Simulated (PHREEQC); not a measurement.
Part of a PHREEQC output (ion-association model, phreeqc.dat) (species under 1e-09 mol/kgw left out):

```
Initial solution 1.

-----------------------------Solution composition------------------------------

	Elements           Molality       Moles

	Cl                2.200e-02   2.200e-02
	F                 2.800e-02   2.800e-02
	K                 3.800e-02   3.800e-02
	Na                5.000e-02   5.000e-02
	P                 3.800e-02   3.800e-02

----------------------------Description of solution----------------------------

                                       pH  =   4.947      Charge balance
                                       pe  =   4.000
    Specific Conductance (µS/cm,  25°C)  = 8129
                        Density (g/cm³)  =   1.00271
                               Volume (L)  =   1.00491
                        Activity of water  =   0.997
                 Ionic strength (mol/kgw)  =   8.794e-02
                       Mass of water (kg)  =   1.000e+00
                 Total alkalinity (eq/kg)  =   3.101e-16
                       Temperature (°C)  =  25.00
                  Electrical balance (eq)  =  -1.002e-15
 Percent error, 100*(Cat-|An|)/(Cat+|An|)  =  -0.00
                               Iterations  =   9
                                  Total H  = 1.110884e+02
                                  Total O  = 5.565822e+01

----------------------------Distribution of species----------------------------

                                               Log       Log       Log    mole V
   Species          Molality    Activity  Molality  Activity     Gamma  cm³/mol

   H+              1.361e-05   1.131e-05    -4.866    -4.947    -0.081      0.00
   OH-             1.157e-09   8.926e-10    -8.937    -9.049    -0.113     -3.76
   H2O             5.551e+01   9.970e-01     1.744    -0.001     0.000     18.07
Cl            2.200e-02
   Cl-             2.200e-02   1.707e-02    -1.658    -1.768    -0.110     18.32
F             2.800e-02
   F-              2.712e-02   2.091e-02    -1.567    -1.680    -0.113     -1.07
   NaF             4.628e-04   4.723e-04    -3.335    -3.326     0.009      7.26
   HF              3.475e-04   3.546e-04    -3.459    -3.450     0.009     12.50
   HF2-            3.609e-05   2.846e-05    -4.443    -4.546    -0.103     22.31
K             3.800e-02
   K+              3.799e-02   2.939e-02    -1.420    -1.532    -0.111      9.23
   KHPO4-          1.180e-05   9.394e-06    -4.928    -5.027    -0.099     38.46
Na            5.000e-02
   Na+             4.952e-02   3.924e-02    -1.305    -1.406    -0.101     -1.12
   NaF             4.628e-04   4.723e-04    -3.335    -3.326     0.009      7.26
   NaHPO4-         1.576e-05   1.254e-05    -4.802    -4.902    -0.099     39.84
P             3.800e-02
   H2PO4-          3.751e-02   2.985e-02    -1.426    -1.525    -0.099     33.56
   HPO4-2          4.183e-04   1.639e-04    -3.378    -3.785    -0.407      7.71
   H3PO4           4.869e-05   4.969e-05    -4.313    -4.304     0.009     47.41
   NaHPO4-         1.576e-05   1.254e-05    -4.802    -4.902    -0.099     39.84
   KHPO4-          1.180e-05   9.394e-06    -4.928    -5.027    -0.099     38.46

------------------------------Saturation indices-------------------------------

  Phase               SI** log IAP   log K(298 K,   1 atm)

  H2(g)           -17.94    -21.04   -3.10  H2
  H2O(g)           -1.50     -0.00    1.50  H2O
  Halite           -4.74     -3.17    1.57  NaCl
  O2(g)           -47.40    -50.30   -2.89  O2
  Sylvite          -4.20     -3.30    0.90  KCl

**For a gas, SI = log10(fugacity). Fugacity = pressure * phi / 1 atm.
  For ideal gases, phi = 1.
```

Question: What share of the F does its main species hold, and what mean charge does dissolved F carry?

Answer: F- holds 97 % of the F; over all its species the charge per F is -0.97.

This is a speciation only: nothing precipitates in the calculation. Rows of some solids may be left out of the saturation table. The pe isn't typed and stays at its default of 4, so the indices of metals, sulfur and redox gases mean little.
